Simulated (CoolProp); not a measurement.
The fluid at 293.15 K and 0.885 MPa expands adiabatically to 0.166 MPa with isentropic efficiency 0.7. The same conditions are run with several fluids, on thermodynamics alone (safety and materials aside).

Model: reference Helmholtz-energy equation of state of each fluid (carbonyl sulfide: Lemmon 2006; nitrous oxide: Lemmon 2006; C2F6 (R116): Lemmon 2006; CHF3 (R23): Penoncello 2003; CH3F (R41): Lemmon 2006), in CoolProp.

```json
[
 {"fluid": "carbonyl sulfide", "work (kJ/kg)": "37.4", "final temperature (K)": "234.2", "final phase": "two-phase, vapour fraction 0.971", "final density (kg/m³)": "5.49"},
 {"fluid": "nitrous oxide", "work (kJ/kg)": "51.5", "final temperature (K)": "224.0", "final phase": "gas", "final density (kg/m³)": "4.01"},
 {"fluid": "C2F6 (R116)", "work (kJ/kg)": "18.0", "final temperature (K)": "262.0", "final phase": "gas", "final density (kg/m³)": "10.8"},
 {"fluid": "CHF3 (R23)", "work (kJ/kg)": "33.1", "final temperature (K)": "235.5", "final phase": "gas", "final density (kg/m³)": "6.12"},
 {"fluid": "CH3F (R41)", "work (kJ/kg)": "64.6", "final temperature (K)": "221.0", "final phase": "gas", "final density (kg/m³)": "3.21"}
]
```
